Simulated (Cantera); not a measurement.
Standard-state values (1 bar) from the NASA 1993 polynomials, evaluated with Cantera. Values are per mole of reaction as written; species without (g) are pure solids or liquids, kept so even where they would boil at 1 bar.

CaCl2 ⇌ Cl2(g) + Ca(g), with ΔH° = 973.6 kJ and ΔS° = 273.2 J/K at 300 K.

### Question
How far is the shortcut ΔG° ≈ ΔH°(300 K) − T·ΔS°(300 K) from the full temperature-dependent value at 675, 825, 975, 1125, 1275, 1425, 1575, 1725, 1875 K?

### Answer
| T (K) | shortcut (kJ) | full (kJ) | difference (kJ) | difference in log10 K | condensed phases |
|---|---|---|---|---|---|
| 675 | 789.1 | 792.5 | -3.3 | 0.26 | CaCl2(s) |
| 825 | 748.2 | 754.3 | -6.1 | 0.39 | CaCl2(s) |
| 975 | 707.2 | 716.7 | -9.5 | 0.51 | CaCl2(s) |
| 1125 | 666.2 | 682.0 | -15.8 | 0.73 | CaCl2(l) |
| 1275 | 625.2 | 650.0 | -24.8 | 1.02 | CaCl2(l) |
| 1425 | 584.2 | 618.8 | -34.6 | 1.27 | CaCl2(l) |
| 1575 | 543.2 | 588.3 | -45.1 | 1.50 | CaCl2(l) |
| 1725 | 502.3 | 558.5 | -56.2 | 1.70 | CaCl2(l) |
| 1875 | 461.3 | 529.2 | -67.9 | 1.89 | CaCl2(l) |
The shortcut ignores heat capacities and the phase changes listed.
